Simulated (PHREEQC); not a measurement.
# Sulfide liquor: speciation

Consider water at 25 °C with 3.9 mmol/kgw NH4HS, 150 mmol/kgw NaCl and 5.4 mmol/kgw NaAsO2. Closed to the air; pH follows from the charge balance.

Model: ion-association model, wateq4f.dat, run in PHREEQC.

Each row changes one thing in this solution. Precipitation was switched off in this run.

```tsv
case	pH	NH3 (mol/kgw)	NH4+ (mol/kgw)	HS- (mol/kgw)	H2S (mol/kgw)	SI of Halite (NaCl)
as made	10.24	0.00344	0.000461	0.000426	1.51e-7	-3.47
NaAsO2 replaced by NaOH at the same molality	11.03	0.00382	8.22e-5	0.00379	2.16e-7	-3.47
diluted 5-fold with water	9.90	0.000620	?	0.000164	1.50e-7	-4.76
temperature from 25 to 85 °C	?	0.00368	0.000219	?	1.65e-7	-3.62
NaAsO2 from 0.0054 to 0.0081 mol/kgw	10.32	0.00351	0.000388	0.000393	1.15e-7	-3.47
```

Problem. What belongs in the gaps?

Solution. 
- diluted 5-fold with water, NH4+ (mol/kgw): 0.000160
- temperature from 25 to 85 °C, pH: 9.09
- temperature from 25 to 85 °C, HS- (mol/kgw): 8.76e-5

At this temperature some constants are extrapolated from 25 °C, and those without enthalpy data are left unchanged. The polysulfide entries of wateq4f.dat were taken out for this run.
